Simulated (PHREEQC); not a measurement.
PHREEQC input (ion-association model, wateq4f.dat):

```
SOLUTION 1
  temp 94
  units mol/kgw
  pH 7 charge
  Br 0.23
  Cs 0.23
END
```

Output (species under 1e-10 mol/kgw left out):

```
Initial solution 1.

-----------------------------Solution composition------------------------------

	Elements           Molality       Moles

	Br                2.300e-01   2.300e-01
	Cs                2.300e-01   2.300e-01

----------------------------Description of solution----------------------------

                                       pH  =   6.150      Charge balance
                                       pe  =   4.000
                        Activity of water  =   0.992
                 Ionic strength (mol/kgw)  =   2.300e-01
                       Mass of water (kg)  =   1.000e+00
                 Total alkalinity (eq/kg)  =   1.034e-13
                       Temperature (°C)  =  94.00
                  Electrical balance (eq)  =  -1.034e-13
 Percent error, 100*(Cat-|An|)/(Cat+|An|)  =  -0.00
                               Iterations  =   4
                                  Total H  = 1.110124e+02
                                  Total O  = 5.550622e+01

----------------------------Distribution of species----------------------------

                                               Log       Log       Log    mole V
   Species          Molality    Activity  Molality  Activity     Gamma  cm³/mol

   OH-             9.216e-07   6.085e-07    -6.035    -6.216    -0.180     (0)
   H+              9.216e-07   7.077e-07    -6.035    -6.150    -0.115      0.00
   H2O             5.551e+01   9.922e-01     1.744    -0.003     0.000     18.72
Br            2.300e-01
   Br-             2.300e-01   1.625e-01    -0.638    -0.789    -0.151     (0)
Cs            2.300e-01
   Cs+             2.300e-01   1.625e-01    -0.638    -0.789    -0.151     (0)

------------------------------Saturation indices-------------------------------

  Phase               SI** log IAP   log K(367 K,   1 atm)

  H2(g)           -20.30    -23.69   -3.39  H2
  H2O(g)           -0.06     -0.00    0.06  H2O
  O2(g)           -23.80    -26.92   -3.11  O2

**For a gas, SI = log10(fugacity). Fugacity = pressure * phi / 1 atm.
  For ideal gases, phi = 1.
```

This is a speciation only: nothing precipitates in the calculation. Species that the database lacks are ignored. Away from 25 °C the constants follow the database's enthalpies or fits; those with neither stay at their 25 °C values. Rows of some solids may be left out of the saturation table. The pe isn't typed and stays at its default of 4, so the indices of metals, sulfur and redox gases mean little. Solids whose constants lack an enthalpy keep their 25 °C log K in the table.
